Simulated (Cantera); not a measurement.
An adiabatic, constant-pressure homogeneous reactor starts with CH4 : C2H6 : C3H8 : O2 : N2 = 1 : 0.26 : 0.066 : 4.15 : 15.6 (molar parts), equivalence ratio 0.78, at 1425 K and 10.0 bar. Integrator tolerance rtol = 1e-08.

Cantera simulation using GRI-Mech 3.0 (53 species, 325 reactions); the numbers are that mechanism's predictions, not measurements.

Q: What does this change do: pressure from 10.0 bar to 1.00 bar?

A: 
```
quantity                                                            before                                    after
---------------------------------  ---------------------------------------  ---------------------------------------
time of steepest temperature rise                                  49.7 µs                                 0.206 ms
temperature at 2.00 s                                               2738 K                                   2624 K
equilibrium temperature                                             2738 K                                   2624 K
x(CH4) at 2.00 s                     <1e-12 (gas-phase equilibrium <1e-12)    <1e-12 (gas-phase equilibrium <1e-12)
x(C2H6) at 2.00 s                    <1e-12 (gas-phase equilibrium <1e-12)    <1e-12 (gas-phase equilibrium <1e-12)
x(C3H8) at 2.00 s                    <1e-12 (gas-phase equilibrium <1e-12)    <1e-12 (gas-phase equilibrium <1e-12)
x(H2O2) at 2.00 s                  9.23e-7 (gas-phase equilibrium 9.23e-7)  2.33e-7 (gas-phase equilibrium 2.33e-7)
x(HCO) at 2.00 s                   1.61e-8 (gas-phase equilibrium 1.61e-8)  7.96e-9 (gas-phase equilibrium 7.96e-9)
x(C2H) at 2.00 s                     <1e-12 (gas-phase equilibrium <1e-12)    <1e-12 (gas-phase equilibrium <1e-12)
x(CH2CO) at 2.00 s                   <1e-12 (gas-phase equilibrium <1e-12)    <1e-12 (gas-phase equilibrium <1e-12)
```

Q: What does this change do: initial temperature 1425 to 1725 K?

A: 
| quantity | before | after |
|---|---|---|
| time of steepest temperature rise | 49.7 µs | 5.86 µs |
| temperature at 2.00 s | 2738 K | 2894 K |
| equilibrium temperature | 2738 K | 2894 K |
| x(CH4) at 2.00 s | <1e-12 (gas-phase equilibrium <1e-12) | <1e-12 (gas-phase equilibrium <1e-12) |
| x(C2H6) at 2.00 s | <1e-12 (gas-phase equilibrium <1e-12) | <1e-12 (gas-phase equilibrium <1e-12) |
| x(C3H8) at 2.00 s | <1e-12 (gas-phase equilibrium <1e-12) | <1e-12 (gas-phase equilibrium <1e-12) |
| x(H2O2) at 2.00 s | 9.23e-7 (gas-phase equilibrium 9.23e-7) | 1.15e-6 (gas-phase equilibrium 1.15e-6) |
| x(HCO) at 2.00 s | 1.61e-8 (gas-phase equilibrium 1.61e-8) | 4.94e-8 (gas-phase equilibrium 4.94e-8) |
| x(C2H) at 2.00 s | <1e-12 (gas-phase equilibrium <1e-12) | <1e-12 (gas-phase equilibrium <1e-12) |
| x(CH2CO) at 2.00 s | <1e-12 (gas-phase equilibrium <1e-12) | <1e-12 (gas-phase equilibrium <1e-12) |
